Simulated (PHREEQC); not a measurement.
Part of a PHREEQC output (ion-association model, wateq4f.dat) (species under 1e-09 mol/kgw left out):

```
Initial solution 1.

-----------------------------Solution composition------------------------------

	Elements           Molality       Moles

	Cu(2)             2.600e-03   2.600e-03
	N(5)              8.000e-03   8.000e-03
	S(6)              2.600e-03   2.600e-03

----------------------------Description of solution----------------------------

                                       pH  =   2.184      Charge balance
                                       pe  =   4.000
                        Activity of water  =   1.000
                 Ionic strength (mol/kgw)  =   1.583e-02
                       Mass of water (kg)  =   1.000e+00
                 Total alkalinity (eq/kg)  =  -8.000e-03
                       Temperature (°C)  =  25.00
                  Electrical balance (eq)  =   2.763e-13
 Percent error, 100*(Cat-|An|)/(Cat+|An|)  =   0.00
                               Iterations  =   9
                                  Total H  = 1.110204e+02
                                  Total O  = 5.554062e+01

----------------------------Distribution of species----------------------------

                                               Log       Log       Log    mole V
   Species          Molality    Activity  Molality  Activity     Gamma  cm³/mol

   H+              7.292e-03   6.548e-03    -2.137    -2.184    -0.047      0.00
   H2O             5.551e+01   9.997e-01     1.744    -0.000     0.000     18.07
Cu(2)         2.600e-03
   Cu+2            2.312e-03   1.440e-03    -2.636    -2.842    -0.206     (0)
   CuSO4           2.876e-04   2.886e-04    -3.541    -3.540     0.002     (0)
   CuOH+           2.496e-09   2.199e-09    -8.603    -8.658    -0.055     (0)
N(5)          8.000e-03
   NO3-            8.000e-03   7.014e-03    -2.097    -2.154    -0.057     (0)
S(6)          2.600e-03
   SO4-2           1.605e-03   9.817e-04    -2.795    -3.008    -0.213     (0)
   HSO4-           7.079e-04   6.249e-04    -3.150    -3.204    -0.054     (0)
   CuSO4           2.876e-04   2.886e-04    -3.541    -3.540     0.002     (0)

------------------------------Saturation indices-------------------------------

  Phase               SI** log IAP   log K(298 K,   1 atm)

  Antlerite       -11.09     -2.80    8.29  Cu3(OH)4SO4
  Brochantite     -16.61     -1.27   15.34  Cu4(OH)6SO4
  Chalcanthite     -3.21     -5.85   -2.64  CuSO4:5H2O
  Cu(OH)2          -7.11      1.53    8.64  Cu(OH)2
  Cu2(OH)3NO3     -10.53     -1.29    9.24  Cu2(OH)3NO3
  CuOCuSO4        -15.85     -4.32   11.53  CuO:CuSO4
  CuSO4            -8.86     -5.85    3.01  CuSO4
  H2(g)           -12.37    -15.52   -3.15  H2
  H2O(g)           -1.51     -0.00    1.51  H2O
  Langite         -18.06     -1.27   16.79  Cu4(OH)6SO4:H2O
  O2(g)           -58.45    -61.34   -2.89  O2
  Tenorite         -6.09      1.53    7.62  CuO

**For a gas, SI = log10(fugacity). Fugacity = pressure * phi / 1 atm.
  For ideal gases, phi = 1.
```

What share of the S does its main species hold, and what mean charge does dissolved S carry?

SO4-2 holds 62 % of the S; over all its species the charge per S is -1.51.

No solid was allowed to form. Species that the database lacks are ignored. Rows of some solids may be left out of the saturation table. The pe isn't typed and stays at its default of 4, so the indices of metals, sulfur and redox gases mean little.
